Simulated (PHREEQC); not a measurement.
A solution holds 0.0044 mol NaAsO2, 6.3e-05 mol NH3 and 0.018 mol CaCl2 per kg of water, at 20 °C. Closed to the air; pH follows from the charge balance.

Equilibrium calculation in PHREEQC: ion-association model, wateq4f.dat.

Each row changes one thing in this solution. No solid was allowed to form.

```csv
case,pH,ionic strength (mol/kgw),NH3 (mol/kgw),NH4+ (mol/kgw)
as made,10.38,0.0583,5.59e-5,7.16e-6
CaCl2 left out,10.48,0.00441,5.79e-5,5.12e-6
NH3 from 6.3e-05 to 0.000315 mol/kgw,10.41,0.0583,0.000281,3.40e-5
temperature from 20 to 5 °C,10.72,0.0582,5.32e-5,9.82e-6
NaAsO2 left out,9.49,0.0540,3.17e-5,3.13e-5
NH3 from 6.3e-05 to 6.3e-06 mol/kgw,10.38,0.0583,5.58e-6,7.24e-7
temperature from 20 to 35 °C,10.04,0.0584,5.73e-5,5.72e-6
```

Species that the database lacks are ignored. Constants without temperature data keep their 25 °C values here.
